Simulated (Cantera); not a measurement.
Source: NASA polynomial tables (part measured, part estimated), evaluated in Cantera. Values are per mole of reaction as written; species without (g) are pure solids or liquids, kept so even where they would boil at 1 bar. NbO: taken at fixed stoichiometry.

3 NbO₂(g) = O₃(g) + 3 NbO

| T (K) | ΔH° (kJ) | ΔS° (J/K) | ΔG° (kJ) | log10 K |
|---|---|---|---|---|
| 1550 | -464.3 | -377.2 | 120.3 | -4.06 |
| 1600 | -461.4 | -375.3 | 139.2 | -4.54 |
| 1650 | -458.3 | -373.4 | 157.9 | -5.00 |
| 1700 | ___ | ___ | ___ | ___ |
| 1750 | -451.9 | -369.7 | 195.0 | -5.82 |
| 1800 | -448.5 | -367.8 | 213.5 | -6.19 |
| 1850 | -445.1 | -365.9 | 231.8 | -6.55 |
| 1900 | -441.5 | -364.0 | 250.1 | -6.87 |
| 1950 | ___ | ___ | ___ | ___ |

Problem. What belongs in the gaps?

Solution. 
- 1700, ΔH° (kJ): -455.2
- 1700, ΔS° (J/K): -371.6
- 1700, ΔG° (kJ): 176.5
- 1700, log10 K: -5.42
- 1950, ΔH° (kJ): -437.8
- 1950, ΔS° (J/K): -362.0
- 1950, ΔG° (kJ): 268.2
- 1950, log10 K: -7.18
